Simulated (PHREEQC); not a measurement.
PHREEQC input (ion-association model, phreeqc.dat):

```
SOLUTION 1
  temp 80
  units mol/kgw
  pH 7 charge
  P 0.0025
  K 0.0025
END
```

Output (species under 1e-08 mol/kgw left out):

```
Initial solution 1.

-----------------------------Solution composition------------------------------

	Elements           Molality       Moles

	K                 2.500e-03   2.500e-03
	P                 2.500e-03   2.500e-03

----------------------------Description of solution----------------------------

                                       pH  =   4.919      Charge balance
                                       pe  =   4.000
    Specific Conductance (µS/cm,  80°C)  = 648
                        Density (g/cm³)  =   0.97202
                               Volume (L)  =   1.02914
                        Activity of water  =   1.000
                 Ionic strength (mol/kgw)  =   2.533e-03
                       Mass of water (kg)  =   1.000e+00
                 Total alkalinity (eq/kg)  =  -4.695e-15
                       Temperature (°C)  =  80.00
                  Electrical balance (eq)  =  -1.014e-14
 Percent error, 100*(Cat-|An|)/(Cat+|An|)  =  -0.00
                               Iterations  =   8
                                  Total H  = 1.110174e+02
                                  Total O  = 5.551622e+01

----------------------------Distribution of species----------------------------

                                               Log       Log       Log    mole V
   Species          Molality    Activity  Molality  Activity     Gamma  cm³/mol

   H+              1.277e-05   1.205e-05    -4.894    -4.919    -0.025      0.00
   OH-             2.276e-08   2.138e-08    -7.643    -7.670    -0.027     -4.63
   H2O             5.551e+01   9.999e-01     1.744    -0.000     0.000     18.54
K             2.500e-03
   K+              2.500e-03   2.349e-03    -2.602    -2.629    -0.027      9.95
   KHPO4-          7.567e-08   7.122e-08    -7.121    -7.147    -0.026     35.32
P             2.500e-03
   H2PO4-          2.473e-03   2.327e-03    -2.607    -2.633    -0.026     31.35
   HPO4-2          1.985e-05   1.555e-05    -4.702    -4.808    -0.106      2.82
   H3PO4           7.181e-06   7.185e-06    -5.144    -5.144     0.000     49.08
   KHPO4-          7.567e-08   7.122e-08    -7.121    -7.147    -0.026     35.32

------------------------------Saturation indices-------------------------------

  Phase               SI** log IAP   log K(353 K,   1 atm)

  H2(g)           -18.06    -21.19   -3.13  H2
  H2O(g)           -0.33     -0.00    0.33  H2O
  O2(g)           -31.91    -35.02   -3.11  O2

**For a gas, SI = log10(fugacity). Fugacity = pressure * phi / 1 atm.
  For ideal gases, phi = 1.
```

This is a speciation only: nothing precipitates in the calculation. Species that the database lacks are ignored. Away from 25 °C the constants follow the database's enthalpies or fits; those with neither stay at their 25 °C values. Rows of some solids may be left out of the saturation table. The pe isn't typed and stays at its default of 4, so the indices of metals, sulfur and redox gases mean little. Solids whose constants lack an enthalpy keep their 25 °C log K in the table.
